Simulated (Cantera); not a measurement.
Source: NASA polynomial tables (part measured, part estimated), evaluated in Cantera. Values are per mole of reaction as written; species without (g) are pure solids or liquids, kept so even where they would boil at 1 bar.

NO2(g) + Mg(g) ⇌ MgO + NO(g), with ΔH° = -691.3 kJ and ΔS° = -151.1 J/K at 300 K.

### Question
How far is the shortcut ΔG° ≈ ΔH°(300 K) − T·ΔS°(300 K) from the full temperature-dependent value at 825, 925, 1025, 1125, 1225, 1325, 1425 K?

### Answer
```csv
T (K),shortcut (kJ),full (kJ),difference (kJ),difference in log10 K
825,-566.6,-570.0,3.4,-0.21
925,-551.5,-556.1,4.6,-0.26
1025,-536.4,-542.3,5.9,-0.30
1125,-521.3,-528.6,7.3,-0.34
1225,-506.2,-515.1,8.9,-0.38
1325,-491.1,-501.6,10.5,-0.41
1425,-476.0,-488.2,12.2,-0.45
```
The shortcut ignores the heat-capacity change of the reaction.
